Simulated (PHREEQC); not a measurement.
Synthetic water in mg/L, 25 °C, pH 6, pe 8.4:

```
constituent             mg/L
------------------  --------
Na                    0.0665
K                     0.0259
Ca                    0.0429
Mg                  0.000253
Cl                    0.0804
S(6) as SO4             0.11
Alkalinity as HCO3    0.0733
N(5) as NO3          0.00023
Ba                     0.005
```

Valence states are taken as typed.

Equilibrium calculation in PHREEQC: ion-association model, phreeqc.dat.

```
quantity                     before     after
-------------------------  --------  --------
ionic strength (mol/kgw)    9.04e-6   8.54e-6
CO2 (mol/kgw)               4.92e-6   1.89e-6
HCO3- (mol/kgw)             2.19e-6   1.68e-6
CaSO4 (mol/kgw)            2.12e-10  2.12e-10
HSO4- (mol/kgw)            1.10e-10  5.52e-11
CO3-2 (mol/kgw)            1.04e-10  1.59e-10
SI of Barite (BaSO4)          -3.55     -3.55
SI of Gypsum (CaSO4:2H2O)     -7.34     -7.34
```

Task: Which change was made?
A) pH from 6 to 6.3 at the same alkalinity
B) pH from 6 to 6.5 at the same alkalinity
C) Cl from 0.0804 to 0.0402 mg/L
D) temperature from 25 to 90 °C at the same typed pH
E) N(5) from 0.00023 to 0.00046 mg/L

Result: A, pH from 6 to 6.3 at the same alkalinity

This is a speciation only: nothing precipitates in the calculation.
